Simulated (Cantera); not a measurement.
A perfectly stirred reactor is fed with 3.56 % C2H4, 20.9 % O2, 75.5 % N2, equivalence ratio 0.51, at 2.27 atm; it is adiabatic with a 348 K inlet, and is followed from long to short residence time, starting on the burning branch (τ in s: 0.038, 0.02, 0.011, 0.0056, 0.003, 0.0016, 0.00082, 0.00043, 0.00023, 0.00012, 6.3e-05).

Model: GRI-Mech 3.0 (53 species, 325 reactions), integrated in Cantera. GRI-Mech 3.0 was tuned for natural gas; its chemistry of ethylene as a main component is partial and can be far from experiment.

Predict: blow-out, bracketed by the residence times tried; x(C2H4) at τ = 38.0 ms; x(O2) at τ = 38.0 ms; x(H2) at τ = 38.0 ms; x(CH2O) at τ = 38.0 ms; x(C2H) at τ = 38.0 ms; x(C2H4) at τ = 1.60 ms; x(O2) at τ = 1.60 ms; x(H2) at τ = 1.60 ms; x(CH2O) at τ = 1.60 ms; x(C2H) at τ = 1.60 ms.


```json
{
  "blow_out_bracketed_by_the_residence_times_tried": "burning at 0.230 ms, out at 0.120 ms",
  "x(C2H4) at τ = 38.0 ms": "1.04e-5",
  "x(O2) at τ = 38.0 ms": "0.103",
  "x(H2) at τ = 38.0 ms": "4.53e-5",
  "x(CH2O) at τ = 38.0 ms": "7.16e-7",
  "x(C2H) at τ = 38.0 ms": "1.31e-9",
  "x(C2H4) at τ = 1.60 ms": "6.49e-5",
  "x(O2) at τ = 1.60 ms": "0.104",
  "x(H2) at τ = 1.60 ms": "0.000332",
  "x(CH2O) at τ = 1.60 ms": "7.34e-6",
  "x(C2H) at τ = 1.60 ms": "6.24e-9"
}
```
